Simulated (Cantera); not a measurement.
A Cantera script and what it prints.

```python
import numpy as np
import cantera as ct

gas_names = """
    C CCL CCLF3 CCL2 CCL2F2 CCL3 CCL3F CCL4 CF CF2 CF3 CF4 CH CHCL CHCLF2 CHCL2F CHCL3 CHF3 CH2 CH2CLF
    CH2CL2 CH2F2 CH3 CH3CL CH3F CH4 C2 C2CL2 C2CL4 C2CL6 C2F2 C2F4 C2H C2HCL C2HF C2H2,acetylene
    C2H2,vinylidene C2H3,vinyl C2H4 C2H5 C2H6 C3 C3H3,propargyl C3H4,allene C3H4,propyne C3H4,cyclo-
    C3H5,allyl C3H6,propylene C3H6,cyclo- C3H7,n-propyl C3H7,i-propyl C3H8 C4 C4H2 C4H4,1,3-cyclo-
    C4H6,butadiene C4H6,2-butyne C4H6,cyclo- C4H8,1-butene C4H8,cis2-buten C4H8,tr2-butene
    C4H8,isobutene C4H8,cyclo- C4H9,n-butyl C4H9,i-butyl C4H9,s-butyl C4H9,t-butyl C4H10,isobutane
    C4H10,n-butane C5 C5H6,1,3cyclo- C5H8,cyclo- C5H10,1-pentene C5H10,cyclo- C5H11,pentyl
    C5H11,t-pentyl C5H12,n-pentane C5H12,i-pentane CH3C(CH3)2CH3 C6H2 C6H5,phenyl C6H6 C6H10,cyclo-
    C6H12,1-hexene C6H12,cyclo- C6H13,n-hexyl C7H7,benzyl C7H8 C7H14,1-heptene C7H15,n-heptyl
    C7H16,n-heptane C8H8,styrene C8H10,ethylbenz C8H16,1-octene C8H17,n-octyl C8H18,isooctane
    C8H18,n-octane C9H19,n-nonyl C10H8,naphthale C10H21,n-decyl C12H9,o-bipheny C12H10,bipheny CL CLF
    CLF3 CL2 F F2 H HCL HF H2 H2F2 H3F3 H4F4 H5F5 H6F6 H7F7
""".split()
cond_names = """
    C(gr) C6H6(L) C7H8(L) C8H18(L),n-octa
""".split()


def load(file, names, dense=False):
    # The tables refer to 1 bar. Condensed volumes are neglected.
    table = {s.name: s for s in ct.Species.list_from_file(file)}
    out = []
    for n in names:
        d = dict(table[n].input_data)
        d["thermo"] = dict(d["thermo"], **{"reference-pressure": 1e5})
        if dense:
            d["equation-of-state"] = {"model": "constant-volume", "density": "1e6 g/cm^3"}
        out.append(ct.Species.from_dict(d))
    return out


gas = ct.Solution(thermo="ideal-gas", species=load("nasa_gas.yaml", gas_names))
cond = {s.name: ct.Solution(thermo="fixed-stoichiometry", species=[s], name=s.name)
        for s in load("nasa_condensed.yaml", cond_names, dense=True)}
atoms = {
    'CH3F': {'C': 1, 'H': 3, 'F': 1},
    'HCl': {'H': 1, 'CL': 1},
}
top_T = {'C(gr)': 4500}  # K; cautious upper limits of use, not melting points


def equilibrate(T, P, feed):
    n = {}
    for name, mol in feed.items():
        for a, k in atoms[name].items():
            n[a] = n.get(a, 0.0) + k * mol
    gas.TPX = T, P, n
    mass = sum(n.values()) * gas.mean_molecular_weight
    gas.equilibrate("TP")
    valid = [c for c in cond.values() if c.min_temp <= T <= top_T.get(c.name, c.max_temp)]
    mix = ct.Mixture([(gas, mass / gas.mean_molecular_weight)] + [(c, 0.0) for c in valid])
    mix.T, mix.P = T, P
    mix.equilibrate("TP", solver="vcs", rtol=1e-11, max_steps=5000)
    return mix


results = []
feed = {'CH3F': 1, 'HCl': 1.6}  # mol
P = 10000  # Pa
for T in [1773, 1873, 1973, 2073, 2173, 2273, 2373, 2473, 2573, 2673, 2773]:
    mix = equilibrate(T, P, feed)
    results.append((T, P, feed, dict(zip(mix.species_names, mix.species_moles))))

top = {s: max(r[3][s] / sum(r[3][g] for g in gas_names) for r in results) for s in gas_names}
cols = sorted((s for s in top if top[s] > 0.0001), key=lambda s: -top[s])[:6]
seen = [c for c in cond_names if any(r[3].get(c, 0) > 1e-12 for r in results)]
print("log10 of partial pressures in bar; condensed amounts in mol")
print(f"{'T/K':>10s}" + "".join(f"{s[:9]:>10s}" for s in cols + seen))
for T, P, feed, n in results:
    ng = sum(n[g] for g in gas_names)
    print(f"{T:10.4g}" + "".join(f"{np.log10(max(n[s] / ng * P / 1e5, 1e-99)):10.3f}" for s in cols)
          + "".join(f"{n.get(c, 0):10.4g}" for c in seen))
```

It prints:

```
log10 of partial pressures in bar; condensed amounts in mol
       T/K       HCL        H2        HF         H        CL C2H2,acet     C(gr)
      1773    -1.353    -1.557    -1.557    -4.324    -4.235    -5.410    0.9997
      1873    -1.354    -1.557    -1.557    -3.969    -3.886    -5.063    0.9994
      1973    -1.356    -1.557    -1.557    -3.649    -3.574    -4.751    0.9987
      2073    -1.359    -1.558    -1.558    -3.359    -3.292    -4.470    0.9975
      2173    -1.365    -1.560    -1.560    -3.097    -3.038    -4.216    0.9955
      2273    -1.374    -1.563    -1.563    -2.857    -2.810    -3.987    0.9923
      2373    -1.388    -1.568    -1.567    -2.639    -2.605    -3.779    0.9874
      2473    -1.409    -1.576    -1.573    -2.440    -2.422    -3.592    0.9801
      2573    -1.438    -1.588    -1.581    -2.258    -2.261    -3.424    0.9696
      2673    -1.477    -1.605    -1.592    -2.093    -2.121    -3.275    0.9546
      2773    -1.528    -1.631    -1.607    -1.944    -2.001    -3.148     0.933
```

Equilibrium computed with Cantera from the NASA thermochemical tables; the gas is ideal and each condensed phase is pure.
